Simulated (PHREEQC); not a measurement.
Part of a PHREEQC output (ion-association model, wateq4f.dat) (species under 1e-09 mol/kgw left out):

```
Initial solution 1.

-----------------------------Solution composition------------------------------

	Elements           Molality       Moles

	Cl                3.300e-02   3.300e-02
	Na                1.600e-01   1.600e-01
	Si                2.900e-04   2.900e-04
	Tma               3.300e-02   3.300e-02

----------------------------Description of solution----------------------------

                                       pH  =  13.226      Charge balance
                                       pe  =   4.000
                        Activity of water  =   0.993
                 Ionic strength (mol/kgw)  =   1.932e-01
                       Mass of water (kg)  =   1.000e+00
                 Total alkalinity (eq/kg)  =   1.600e-01
                       Temperature (°C)  =  20.00
                  Electrical balance (eq)  =  -1.096e-12
 Percent error, 100*(Cat-|An|)/(Cat+|An|)  =  -0.00
                               Iterations  =  12
                                  Total H  = 1.111726e+02
                                  Total O  = 5.566690e+01

----------------------------Distribution of species----------------------------

                                               Log       Log       Log    mole V
   Species          Molality    Activity  Molality  Activity     Gamma  cm³/mol

   OH-             1.595e-01   1.135e-01    -0.797    -0.945    -0.148     (0)
   H2O             5.551e+01   9.934e-01     1.744    -0.003     0.000     18.05
Cl            3.300e-02
   Cl-             3.300e-02   2.364e-02    -1.481    -1.626    -0.145     (0)
Na            1.600e-01
   Na+             1.600e-01   1.196e-01    -0.796    -0.922    -0.127     (0)
Si            2.900e-04
   H2SiO4-2        1.890e-04   5.974e-05    -3.724    -4.224    -0.500     (0)
   H3SiO4-         1.010e-04   7.298e-05    -3.996    -4.137    -0.141     (0)
   H4SiO4          3.367e-08   3.520e-08    -7.473    -7.453     0.019     (0)
Tma           3.300e-02
   Tma+            3.300e-02   2.385e-02    -1.481    -1.623    -0.141     (0)

------------------------------Saturation indices-------------------------------

  Phase               SI** log IAP   log K(293 K,   1 atm)

  Chalcedony       -3.84     -7.45   -3.61  SiO2
  Cristobalite     -3.79     -7.45   -3.66  SiO2
  H2(g)           -34.45    -37.58   -3.13  H2
  H2O(g)           -1.64     -0.00    1.64  H2O
  Halite           -4.12     -2.55    1.57  NaCl
  O2(g)           -16.01    -18.87   -2.85  O2
  Quartz           -3.39     -7.45   -4.06  SiO2
  Silicagel        -4.37     -7.45   -3.07  SiO2
  SiO2(a)          -4.69     -7.45   -2.75  SiO2

**For a gas, SI = log10(fugacity). Fugacity = pressure * phi / 1 atm.
  For ideal gases, phi = 1.
```

Question: What share of the Si does its main species hold, and what mean charge does dissolved Si carry?

Answer: H2SiO4-2 holds 65 % of the Si; over all its species the charge per Si is -1.65.

Precipitation was switched off in this run. (CH3)4N+ isn't in the database: it is added as a free cation with an ion size of 4 Å. Rows of some solids may be left out of the saturation table. The pe isn't typed and stays at its default of 4, so the indices of metals, sulfur and redox gases mean little.
